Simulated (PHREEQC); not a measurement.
PHREEQC input (ion-association model, phreeqc.dat):

```
SOLUTION 1
  temp 20
  units mmol/kgw
  pH 7 charge
  S(6) 2
  Cu(2) 2
  Cl 7.07
  Na 0.57
END
```

Output (species under 1e-10 mol/kgw left out):

```
Initial solution 1.

-----------------------------Solution composition------------------------------

	Elements           Molality       Moles

	Cl                7.070e-03   7.070e-03
	Cu(2)             2.000e-03   2.000e-03
	Na                5.700e-04   5.700e-04
	S(6)              2.000e-03   2.000e-03

----------------------------Description of solution----------------------------

                                       pH  =   2.262      Charge balance
                                       pe  =   4.000
    Specific Conductance (µS/cm,  20°C)  = 2529
                        Density (g/cm³)  =   0.99867
                               Volume (L)  =   1.00192
                        Activity of water  =   1.000
                 Ionic strength (mol/kgw)  =   1.334e-02
                       Mass of water (kg)  =   1.000e+00
                 Total alkalinity (eq/kg)  =  -6.500e-03
                       Temperature (°C)  =  20.00
                  Electrical balance (eq)  =   5.285e-12
 Percent error, 100*(Cat-|An|)/(Cat+|An|)  =   0.00
                               Iterations  =   9
                                  Total H  = 1.110189e+02
                                  Total O  = 5.551422e+01

----------------------------Distribution of species----------------------------

                                               Log       Log       Log    mole V
   Species          Molality    Activity  Molality  Activity     Gamma  cm³/mol

   H+              6.042e-03   5.465e-03    -2.219    -2.262    -0.044      0.00
   H2O             5.551e+01   9.997e-01     1.744    -0.000     0.000     18.05
Cl            7.070e-03
   Cl-             7.053e-03   6.270e-03    -2.152    -2.203    -0.051     17.98
   CuCl+           1.706e-05   1.518e-05    -4.768    -4.819    -0.051      2.10
   CuCl2           4.823e-08   4.838e-08    -7.317    -7.315     0.001     24.79
Cu(2)         2.000e-03
   Cu+2            1.789e-03   1.154e-03    -2.747    -2.938    -0.190    -26.33
   CuSO4           1.939e-04   1.945e-04    -3.713    -3.711     0.001     12.42
   CuCl+           1.706e-05   1.518e-05    -4.768    -4.819    -0.051      2.10
   CuCl2           4.823e-08   4.838e-08    -7.317    -7.315     0.001     24.79
   CuOH+           2.373e-09   2.111e-09    -8.625    -8.676    -0.051     (0)
Na            5.700e-04
   Na+             5.677e-04   5.065e-04    -3.246    -3.295    -0.050     -1.64
   NaSO4-          2.349e-06   2.101e-06    -5.629    -5.678    -0.048     14.58
S(6)          2.000e-03
   SO4-2           1.345e-03   8.548e-04    -2.871    -3.068    -0.197     14.10
   HSO4-           4.583e-04   4.082e-04    -3.339    -3.389    -0.050     39.98
   CuSO4           1.939e-04   1.945e-04    -3.713    -3.711     0.001     12.42
   NaSO4-          2.349e-06   2.101e-06    -5.629    -5.678    -0.048     14.58

------------------------------Saturation indices-------------------------------

  Phase               SI** log IAP   log K(293 K,   1 atm)

  H2(g)           -12.56    -15.65   -3.09  H2
  H2O(g)           -1.63     -0.00    1.63  H2O
  Halite           -7.06     -5.50    1.57  NaCl
  O2(g)           -59.86    -62.72   -2.85  O2

**For a gas, SI = log10(fugacity). Fugacity = pressure * phi / 1 atm.
  For ideal gases, phi = 1.
```

No solid was allowed to form. Rows of some solids may be left out of the saturation table. The pe isn't typed and stays at its default of 4, so the indices of metals, sulfur and redox gases mean little.
